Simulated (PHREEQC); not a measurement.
PHREEQC input (ion-association model, phreeqc.dat):

```
SOLUTION 1
  temp 25
  units mmol/kgw
  pH 7 charge
  N(-3) 16
  Si 0.29
  Na 0.58
  Ca 2.1
END
```

Output (species under 1e-08 mol/kgw left out):

```
Initial solution 1.

-----------------------------Solution composition------------------------------

	Elements           Molality       Moles

	Ca                2.100e-03   2.100e-03
	N(-3)             1.600e-02   1.600e-02
	Na                5.800e-04   5.800e-04
	Si                2.900e-04   2.900e-04

----------------------------Description of solution----------------------------

                                       pH  =  11.606      Charge balance
                                       pe  =   4.000
    Specific Conductance (µS/cm,  25°C)  = 1074
                        Density (g/cm³)  =   0.99718
                               Volume (L)  =   1.00331
                        Activity of water  =   1.000
                 Ionic strength (mol/kgw)  =   6.758e-03
                       Mass of water (kg)  =   1.000e+00
                 Total alkalinity (eq/kg)  =   2.078e-02
                       Temperature (°C)  =  25.00
                  Electrical balance (eq)  =  -1.653e-11
 Percent error, 100*(Cat-|An|)/(Cat+|An|)  =  -0.00
                               Iterations  =   9
                                  Total H  = 1.110659e+02
                                  Total O  = 5.551194e+01

----------------------------Distribution of species----------------------------

                                               Log       Log       Log    mole V
   Species          Molality    Activity  Molality  Activity     Gamma  cm³/mol

   OH-             4.457e-03   4.080e-03    -2.351    -2.389    -0.038     -4.05
   H2O             5.551e+01   9.996e-01     1.744    -0.000     0.000     18.07
Ca            2.100e-03
   Ca+2            1.996e-03   1.424e-03    -2.700    -2.846    -0.147    -17.98
   CaOH+           1.039e-04   9.528e-05    -3.983    -4.021    -0.038     (0)
N(-3)         1.600e-02
   NH3             1.592e-02   1.595e-02    -1.798    -1.797     0.001     24.42
   NH4+            7.596e-05   6.940e-05    -4.119    -4.159    -0.039     18.01
Na            5.800e-04
   Na+             5.800e-04   5.324e-04    -3.237    -3.274    -0.037     -1.40
Si            2.900e-04
   H3SiO4-         2.760e-04   2.530e-04    -3.559    -3.597    -0.038     28.02
   H2SiO4-2        9.722e-06   6.941e-06    -5.012    -5.159    -0.146     (0)
   H4SiO4          4.248e-06   4.255e-06    -5.372    -5.371     0.001     52.08

------------------------------Saturation indices-------------------------------

  Phase               SI** log IAP   log K(298 K,   1 atm)

  Chalcedony       -1.82     -5.37   -3.55  SiO2
  H2(g)           -31.26    -34.36   -3.10  H2
  H2O(g)           -1.50     -0.00    1.50  H2O
  NH3(g)           -3.59     -1.80    1.80  NH3
  O2(g)           -20.77    -23.66   -2.89  O2
  Quartz           -1.39     -5.37   -3.98  SiO2
  SiO2(a)          -2.66     -5.37   -2.71  SiO2

**For a gas, SI = log10(fugacity). Fugacity = pressure * phi / 1 atm.
  For ideal gases, phi = 1.
```

This is a speciation only: nothing precipitates in the calculation. Species that the database lacks are ignored. Rows of some solids may be left out of the saturation table. The pe isn't typed and stays at its default of 4, so the indices of metals, sulfur and redox gases mean little. The printed conductance leaves out ions that have no diffusion coefficient in the database.
